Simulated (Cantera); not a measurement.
Input: 1 mol CH₄, 0.069 mol CO₂, 19 mol N₂, held at 0.510 bar.

Equilibrium computed with Cantera from the NASA thermochemical tables; the gas is ideal and each condensed phase is pure. Candidate condensed phases: C, C₆H₆, C₇H₈, C₈H₁₈, H₂O; 169 gas species. Ions and electrons are included (thermal ionisation). The numbers say what is thermodynamically allowed, not how fast it happens.

### Question
At 5000 K, list the 7 most abundant gas species with their mole fractions, and the condensed phases.

### Answer
N₂ 0.753, H 0.163, N 0.0403, C 0.0259, CN 0.0117, CO 0.00561, H₂ 0.000328. Condensed: gas only.
